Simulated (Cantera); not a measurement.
A Cantera script and what it prints.

```python
import numpy as np
import cantera as ct

gas_names = """
    C CCL CCLF3 CCL2 CCL2F2 CCL3 CCL3F CCL4 CF CF2 CF3 CF4 CH CHCL CHCLF2 CHCL2F CHCL3 CHF3 CH2 CH2CLF
    CH2CL2 CH2F2 CH3 CH3CL CH3F CH4 C2 C2CL2 C2CL4 C2CL6 C2F2 C2F4 C2H C2HCL C2HF C2H2,acetylene
    C2H2,vinylidene C2H3,vinyl C2H4 C2H5 C2H6 C3 C3H3,propargyl C3H4,allene C3H4,propyne C3H4,cyclo-
    C3H5,allyl C3H6,propylene C3H6,cyclo- C3H7,n-propyl C3H7,i-propyl C3H8 C4 C4H2 C4H4,1,3-cyclo-
    C4H6,butadiene C4H6,2-butyne C4H6,cyclo- C4H8,1-butene C4H8,cis2-buten C4H8,tr2-butene
    C4H8,isobutene C4H8,cyclo- C4H9,n-butyl C4H9,i-butyl C4H9,s-butyl C4H9,t-butyl C4H10,isobutane
    C4H10,n-butane C5 C5H6,1,3cyclo- C5H8,cyclo- C5H10,1-pentene C5H10,cyclo- C5H11,pentyl
    C5H11,t-pentyl C5H12,n-pentane C5H12,i-pentane CH3C(CH3)2CH3 C6H2 C6H5,phenyl C6H6 C6H10,cyclo-
    C6H12,1-hexene C6H12,cyclo- C6H13,n-hexyl C7H7,benzyl C7H8 C7H14,1-heptene C7H15,n-heptyl
    C7H16,n-heptane C8H8,styrene C8H10,ethylbenz C8H16,1-octene C8H17,n-octyl C8H18,isooctane
    C8H18,n-octane C9H19,n-nonyl C10H8,naphthale C10H21,n-decyl C12H9,o-bipheny C12H10,bipheny CL CLF
    CLF3 CL2 F F2 H HCL HF H2 H2F2 H3F3 H4F4 H5F5 H6F6 H7F7
""".split()
cond_names = """
    C(gr) C6H6(L) C7H8(L) C8H18(L),n-octa
""".split()


def load(file, names, dense=False):
    # The tables refer to 1 bar. Condensed volumes are neglected.
    table = {s.name: s for s in ct.Species.list_from_file(file)}
    out = []
    for n in names:
        d = dict(table[n].input_data)
        d["thermo"] = dict(d["thermo"], **{"reference-pressure": 1e5})
        if dense:
            d["equation-of-state"] = {"model": "constant-volume", "density": "1e6 g/cm^3"}
        out.append(ct.Species.from_dict(d))
    return out


gas = ct.Solution(thermo="ideal-gas", species=load("nasa_gas.yaml", gas_names))
cond = {s.name: ct.Solution(thermo="fixed-stoichiometry", species=[s], name=s.name)
        for s in load("nasa_condensed.yaml", cond_names, dense=True)}
atoms = {
    'CF4': {'C': 1, 'F': 4},
    'HCl': {'H': 1, 'CL': 1},
}
top_T = {'C(gr)': 4500}  # K; cautious upper limits of use, not melting points


def equilibrate(T, P, feed):
    n = {}
    for name, mol in feed.items():
        for a, k in atoms[name].items():
            n[a] = n.get(a, 0.0) + k * mol
    gas.TPX = T, P, n
    mass = sum(n.values()) * gas.mean_molecular_weight
    gas.equilibrate("TP")
    valid = [c for c in cond.values() if c.min_temp <= T <= top_T.get(c.name, c.max_temp)]
    mix = ct.Mixture([(gas, mass / gas.mean_molecular_weight)] + [(c, 0.0) for c in valid])
    mix.T, mix.P = T, P
    mix.equilibrate("TP", solver="vcs", rtol=1e-11, max_steps=5000)
    return mix


results = []
T = 2250  # K
P = 13332.2  # Pa
for m in [0.053, 0.087, 0.12, 0.16, 0.19, 0.23, 0.26, 0.3, 0.33]:
    feed = {'CF4': 1, 'HCl': m}  # mol
    mix = equilibrate(T, P, feed)
    results.append((T, P, feed, dict(zip(mix.species_names, mix.species_moles))))

top = {s: max(r[3][s] / sum(r[3][g] for g in gas_names) for r in results) for s in gas_names}
cols = sorted((s for s in top if top[s] > 0.0001), key=lambda s: -top[s])[:8]
seen = [c for c in cond_names if any(r[3].get(c, 0) > 1e-12 for r in results)]
print("log10 of partial pressures in bar; condensed amounts in mol")
print(f"{'n(HCl)':>10s}" + "".join(f"{s[:9]:>10s}" for s in cols + seen))
for T, P, feed, n in results:
    ng = sum(n[g] for g in gas_names)
    print(f"{feed['HCl']:10.4g}" + "".join(f"{np.log10(max(n[s] / ng * P / 1e5, 1e-99)):10.3f}" for s in cols)
          + "".join(f"{n.get(c, 0):10.4g}" for c in seen))
```

Result:

```
log10 of partial pressures in bar; condensed amounts in mol
    n(HCl)       CF4        HF        CL       CF2         F       CF3       CL2     CCLF3
     0.053    -0.985    -2.227    -2.234    -2.153    -2.021    -2.877    -4.944    -4.366
     0.087    -1.014    -2.034    -2.042    -2.088    -2.068    -2.859    -4.560    -4.157
      0.12    -1.043    -1.916    -1.925    -2.036    -2.108    -2.847    -4.324    -4.028
      0.16    -1.076    -1.816    -1.825    -1.984    -2.151    -2.838    -4.126    -3.919
      0.19    -1.101    -1.759    -1.769    -1.951    -2.180    -2.834    -4.013    -3.859
      0.23    -1.134    -1.699    -1.709    -1.913    -2.215    -2.831    -3.894    -3.796
      0.26    -1.157    -1.662    -1.673    -1.889    -2.239    -2.831    -3.821    -3.760
       0.3    -1.189    -1.621    -1.632    -1.860    -2.269    -2.832    -3.740    -3.720
      0.33    -1.211    -1.595    -1.607    -1.842    -2.290    -2.835    -3.688    -3.697
```

Equilibrium computed with Cantera from the NASA thermochemical tables; the gas is ideal and each condensed phase is pure. The tables' values for C2F4 are old estimates; treat these amounts as uncertain. Gases not in the tables: C2F6 and larger saturated fluorocarbons.
